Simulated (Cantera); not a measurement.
An adiabatic, constant-volume homogeneous reactor starts with CH4 : C2H6 : O2 : N2 : H2O = 1 : 0.041 : 5.36 : 20.1 : 0.62 (molar parts), equivalence ratio 0.40, at 1750 K and 0.240 bar. Integrator tolerance rtol = 1e-08.

Cantera simulation using GRI-Mech 3.0 (53 species, 325 reactions); the numbers are that mechanism's predictions, not measurements.

**Question.** What does this change do: constant pressure in place of constant volume?

**Answer.** 
| quantity | before | after |
|---|---|---|
| time of steepest temperature rise | 0.199 ms | 0.209 ms |
| temperature at 1.00 s | 2499 K | 2394 K |
| equilibrium temperature | 2499 K | 2394 K |
| x(CH4) at 1.00 s | <1e-12 (gas-phase equilibrium <1e-12) | <1e-12 (gas-phase equilibrium <1e-12) |
| x(C2H6) at 1.00 s | <1e-12 (gas-phase equilibrium <1e-12) | <1e-12 (gas-phase equilibrium <1e-12) |
| x(O2) at 1.00 s | 0.106 (gas-phase equilibrium 0.106) | 0.109 (gas-phase equilibrium 0.109) |
| x(CO) at 1.00 s | 0.00633 (gas-phase equilibrium 0.00633) | 0.00448 (gas-phase equilibrium 0.00448) |
| x(CH2CO) at 1.00 s | <1e-12 (gas-phase equilibrium <1e-12) | <1e-12 (gas-phase equilibrium <1e-12) |
| x(H2O) at 1.00 s | 0.0883 (gas-phase equilibrium 0.0883) | 0.0914 (gas-phase equilibrium 0.0914) |
| x(H2O2) at 1.00 s | 1.20e-7 (gas-phase equilibrium 1.20e-7) | 8.20e-8 (gas-phase equilibrium 8.20e-8) |

**Question.** What does this change do: pressure from 0.240 bar to 1.00 bar?

**Answer.** 
| quantity | before | after |
|---|---|---|
| time of steepest temperature rise | 0.199 ms | 60.5 µs |
| temperature at 1.00 s | 2499 K | 2562 K |
| equilibrium temperature | 2499 K | 2562 K |
| x(CH4) at 1.00 s | <1e-12 (gas-phase equilibrium <1e-12) | <1e-12 (gas-phase equilibrium <1e-12) |
| x(C2H6) at 1.00 s | <1e-12 (gas-phase equilibrium <1e-12) | <1e-12 (gas-phase equilibrium <1e-12) |
| x(O2) at 1.00 s | 0.106 (gas-phase equilibrium 0.106) | 0.106 (gas-phase equilibrium 0.106) |
| x(CO) at 1.00 s | 0.00633 (gas-phase equilibrium 0.00633) | 0.00450 (gas-phase equilibrium 0.00450) |
| x(CH2CO) at 1.00 s | <1e-12 (gas-phase equilibrium <1e-12) | <1e-12 (gas-phase equilibrium <1e-12) |
| x(H2O) at 1.00 s | 0.0883 (gas-phase equilibrium 0.0883) | 0.0912 (gas-phase equilibrium 0.0912) |
| x(H2O2) at 1.00 s | 1.20e-7 (gas-phase equilibrium 1.20e-7) | 2.90e-7 (gas-phase equilibrium 2.90e-7) |
